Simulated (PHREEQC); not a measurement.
A solution holds 0.0031 mol/kgw KH2PO4, 0.0001 mol/kgw Na2SO4 and 0.26 mol/kgw KCl, at 88 °C. Closed to the air; pH follows from the charge balance.

Equilibrium calculation in PHREEQC: ion-association model, phreeqc.dat.

Each row changes one thing in this solution. This is a speciation only: nothing precipitates in the calculation.

```
case                                   pH  ionic strength (mol/kgw)  SO4-2 (mol/kgw)  KSO4- (mol/kgw)  HPO4-2 (mol/kgw)  H3PO4 (mol/kgw)  SI of Sylvite (KCl)  SI of Halite (NaCl)
-----------------------------------  ----  ------------------------  ---------------  ---------------  ----------------  ---------------  -------------------  -------------------
as made                              4.67                     0.263          5.08e-5          4.90e-5           3.60e-5          1.18e-5                -2.68                -6.23
diluted 2-fold with water            4.83                     0.132          3.02e-5          1.97e-5           2.14e-5          4.44e-6                -3.22                -6.77
temperature from 88 to 10 °C         4.73                     0.263          7.34e-5          2.65e-5           2.49e-5          4.79e-6                -2.30                -6.13
KCl from 0.26 to 0.234 mol/kgw       4.68                     0.237          5.23e-5          4.75e-5           3.56e-5          1.18e-5                -2.76                -6.26
Na2SO4 from 0.0001 to 2e-05 mol/kgw  4.67                     0.263          1.02e-5          9.80e-6           3.60e-5          1.18e-5                -2.68                -6.93
0.1 mol/kgw NaHCO3 added             7.37                     0.362          5.09e-5          4.24e-5           0.00240          2.76e-9                -2.72                -3.57
```

Constants without temperature data keep their 25 °C values here.
